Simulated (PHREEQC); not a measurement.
Part of a PHREEQC output (ion-association model, wateq4f.dat) (species under 1e-09 mol/kgw left out):

```
Initial solution 1.

-----------------------------Solution composition------------------------------

	Elements           Molality       Moles

	F                 2.645e-02   2.645e-02
	K                 6.500e-04   6.500e-04
	P                 1.900e-04   1.900e-04
	Si                4.100e-03   4.100e-03

----------------------------Description of solution----------------------------

                                       pH  =   2.177      Charge balance
                                       pe  =   4.000
                        Activity of water  =   1.000
                 Ionic strength (mol/kgw)  =   1.170e-02
                       Mass of water (kg)  =   1.000e+00
                 Total alkalinity (eq/kg)  =  -2.599e-02
                       Temperature (°C)  =  25.00
                  Electrical balance (eq)  =  -1.455e-14
 Percent error, 100*(Cat-|An|)/(Cat+|An|)  =  -0.00
                               Iterations  =  10
                                  Total H  = 1.110254e+02
                                  Total O  = 5.550846e+01

----------------------------Distribution of species----------------------------

                                               Log       Log       Log    mole V
   Species          Molality    Activity  Molality  Activity     Gamma  cm³/mol

   H+              7.321e-03   6.649e-03    -2.135    -2.177    -0.042      0.00
   H2O             5.551e+01   9.997e-01     1.744    -0.000     0.000     18.07
F             2.645e-02
   SiF6-2          3.730e-03   2.423e-03    -2.428    -2.616    -0.187     (0)
   HF              3.588e-03   3.598e-03    -2.445    -2.444     0.001     (0)
   F-              4.039e-04   3.608e-04    -3.394    -3.443    -0.049     (0)
   H2F2            3.364e-05   3.373e-05    -4.473    -4.472     0.001     (0)
   HF2-            5.576e-06   4.980e-06    -5.254    -5.303    -0.049     (0)
K             6.500e-04
   K+              6.500e-04   5.808e-04    -3.187    -3.236    -0.049     (0)
P             1.900e-04
   H2PO4-          1.012e-04   9.096e-05    -3.995    -4.041    -0.046     (0)
   H3PO4           8.881e-05   8.905e-05    -4.052    -4.050     0.001     (0)
   HPO4-2          1.308e-09   8.494e-10    -8.884    -9.071    -0.187     (0)
Si            4.100e-03
   SiF6-2          3.730e-03   2.423e-03    -2.428    -2.616    -0.187     (0)
   H4SiO4          3.700e-04   3.710e-04    -3.432    -3.431     0.001     (0)

------------------------------Saturation indices-------------------------------

  Phase               SI** log IAP   log K(298 K,   1 atm)

  Chalcedony        0.12     -3.43   -3.55  SiO2
  Cristobalite      0.16     -3.43   -3.59  SiO2
  H2(g)           -12.35    -15.50   -3.15  H2
  H2O(g)           -1.51     -0.00    1.51  H2O
  O2(g)           -58.48    -61.37   -2.89  O2
  Quartz            0.55     -3.43   -3.98  SiO2
  Silicagel        -0.41     -3.43   -3.02  SiO2
  SiO2(a)          -0.72     -3.43   -2.71  SiO2

**For a gas, SI = log10(fugacity). Fugacity = pressure * phi / 1 atm.
  For ideal gases, phi = 1.
```

What share of the Si does its main species hold, and what mean charge does dissolved Si carry?

SiF6-2 holds 91 % of the Si; over all its species the charge per Si is -1.82.

This is a speciation only: nothing precipitates in the calculation. The solution is supersaturated, for example in Quartz (slow to form), Chalcedony (slow to form), so a real one may precipitate; this is no full list. Species that the database lacks are ignored. H3PO4, which wateq4f.dat lacks, is added to it with the constant of phreeqc.dat. SiF6-2 is the database's only silicon fluoride. Rows of some solids may be left out of the saturation table. The pe isn't typed and stays at its default of 4, so the indices of metals, sulfur and redox gases mean little.
